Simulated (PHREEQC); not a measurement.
**Alkaline etch or developer**

Dissolve 0.036 mol TMAH, 0.006 mol CO2 and 0.0074 mol (CH3)4NCl per kg of water at 25 °C. Closed to the air; pH follows from the charge balance.

All values are PHREEQC results (ion-association model, phreeqc.dat), not measurements.

Each row changes one thing in this solution. Precipitation was switched off in this run.

```
case                                        pH  ionic strength (mol/kgw)  HCO3- (mol/kgw)
---------------------------------------  -----  ------------------------  ---------------
as made                                  12.29                    0.0494          3.75e-5
TMAH from 0.036 to 0.072 mol/kgw         12.66                    0.0854          1.41e-5
0.0012 mol/kgw H2SO4 added               12.24                    0.0506          4.16e-5
TMAH from 0.036 to 0.0036 mol/kgw         6.48                    0.0110          0.00360
0.0018 mol/kgw H3PO4 added               12.19                    0.0536                ?
diluted 5-fold with water                11.63                   0.00984                ?
0.0013 mol/kgw NH3 added                 12.29                    0.0494          3.75e-5
(CH3)4NCl from 0.0074 to 0.0111 mol/kgw      ?                    0.0531          3.72e-5
0.0011 mol/kgw NaHCO3 added              12.26                    0.0514          4.59e-5
```

Task: What belongs in the gaps?

Result: 
- 0.0018 mol/kgw H3PO4 added, HCO3- (mol/kgw): 4.64e-5
- diluted 5-fold with water, HCO3- (mol/kgw): 4.25e-5
- (CH3)4NCl from 0.0074 to 0.0111 mol/kgw, pH: 12.28

(CH3)4N+ isn't in the database: it is added as a free cation with an ion size of 4 Å.
